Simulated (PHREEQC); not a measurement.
Part of a PHREEQC output (ion-association model, phreeqc.dat) (species under 1e-09 mol/kgw left out):

```
Initial solution 1.

-----------------------------Solution composition------------------------------

	Elements           Molality       Moles

	K                 9.586e-02   9.586e-02
	N(5)              1.600e-01   1.600e-01
	P                 9.500e-02   9.500e-02
	S(6)              4.300e-04   4.300e-04

----------------------------Description of solution----------------------------

                                       pH  =   1.204      Charge balance
                                       pe  =   4.000
    Specific Conductance (µS/cm,  20°C)  = 32761
                        Density (g/cm³)  =   1.01126
                               Volume (L)  =   1.01169
                        Activity of water  =   0.993
                 Ionic strength (mol/kgw)  =   1.737e-01
                       Mass of water (kg)  =   1.000e+00
                 Total alkalinity (eq/kg)  =  -1.600e-01
                       Temperature (°C)  =  20.00
                  Electrical balance (eq)  =  -6.390e-15
 Percent error, 100*(Cat-|An|)/(Cat+|An|)  =  -0.00
                               Iterations  =  11
                                  Total H  = 1.113624e+02
                                  Total O  = 5.636794e+01

----------------------------Distribution of species----------------------------

                                               Log       Log       Log    mole V
   Species          Molality    Activity  Molality  Activity     Gamma  cm³/mol

   H+              7.774e-02   6.253e-02    -1.109    -1.204    -0.095      0.00
   H2O             5.551e+01   9.927e-01     1.744    -0.003     0.000     18.05
K             9.586e-02
   K+              9.584e-02   6.943e-02    -1.018    -1.158    -0.140      9.14
   KSO4-           2.296e-05   1.737e-05    -4.639    -4.760    -0.121     34.31
   KHPO4-          1.701e-09   1.286e-09    -8.769    -8.891    -0.121     39.02
N(5)          1.600e-01
   NO3-            1.600e-01   1.134e-01    -0.796    -0.945    -0.150     29.35
P             9.500e-02
   H3PO4           8.198e-02   8.532e-02    -1.086    -1.069     0.017     47.12
   H2PO4-          1.302e-02   9.847e-03    -1.885    -2.007    -0.121     33.85
   HPO4-2          3.012e-08   9.503e-09    -7.521    -8.022    -0.501      8.24
   KHPO4-          1.701e-09   1.286e-09    -8.769    -8.891    -0.121     39.02
S(6)          4.300e-04
   HSO4-           2.817e-04   2.125e-04    -3.550    -3.673    -0.122     40.24
   SO4-2           1.253e-04   3.890e-05    -3.902    -4.410    -0.508     15.19
   KSO4-           2.296e-05   1.737e-05    -4.639    -4.760    -0.121     34.31

------------------------------Saturation indices-------------------------------

  Phase               SI** log IAP   log K(293 K,   1 atm)

  H2(g)           -10.45    -13.54   -3.09  H2
  H2O(g)           -1.64     -0.00    1.63  H2O
  O2(g)           -64.10    -66.96   -2.85  O2

**For a gas, SI = log10(fugacity). Fugacity = pressure * phi / 1 atm.
  For ideal gases, phi = 1.
```

Problem. What share of the S does its main species hold, and what mean charge does dissolved S carry?

Solution. HSO4- holds 66 % of the S; over all its species the charge per S is -1.29.

No solid was allowed to form. Rows of some solids may be left out of the saturation table. The pe isn't typed and stays at its default of 4, so the indices of metals, sulfur and redox gases mean little.
